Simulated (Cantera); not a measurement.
A perfectly stirred reactor is fed with C₂H₄ : O₂ : N₂ = 0.012 : 0.017 : 1 (molar parts), equivalence ratio 2.1, at 0.888 atm; it is held at 1325 K, and followed from long to short residence time.

Detailed kinetics in Cantera: GRI-Mech 3.0 (53 species, 325 reactions). GRI-Mech 3.0 was tuned for natural gas; its chemistry of ethylene as a main component is partial and can be far from experiment.

**Question.** What does this change do: temperature 1325 to 950 K?

**Answer.** 
```
quantity                  before     after
----------------------  --------  --------
x(C₂H₄) at τ = 0.720 s  0.000286   0.00382
x(O₂) at τ = 0.720 s    0.000507   0.00240
x(CH₂) at τ = 0.720 s    4.09e-8  6.18e-10
x(CO) at τ = 0.720 s      0.0127    0.0114
x(H) at τ = 0.720 s      9.28e-6   4.32e-7
x(C₂H₄) at τ = 14.0 ms   0.00141    0.0111
x(O₂) at τ = 14.0 ms     0.00272    0.0156
x(CH₂) at τ = 14.0 ms    7.10e-7  1.10e-10
x(CO) at τ = 14.0 ms      0.0134  0.000560
x(H) at τ = 14.0 ms      5.20e-5   2.12e-7
```

**Question.** What does this change do: temperature 1325 to 1373 K?

**Answer.** 
```tsv
quantity	before	after
x(C₂H₄) at τ = 0.720 s	0.000286	0.000192
x(O₂) at τ = 0.720 s	0.000507	0.000408
x(CH₂) at τ = 0.720 s	4.09e-8	5.07e-8
x(CO) at τ = 0.720 s	0.0127	0.0120
x(H) at τ = 0.720 s	9.28e-6	1.13e-5
x(C₂H₄) at τ = 14.0 ms	0.00141	0.000948
x(O₂) at τ = 14.0 ms	0.00272	0.00211
x(CH₂) at τ = 14.0 ms	7.10e-7	1.08e-6
x(CO) at τ = 14.0 ms	0.0134	0.0133
x(H) at τ = 14.0 ms	5.20e-5	7.25e-5
```
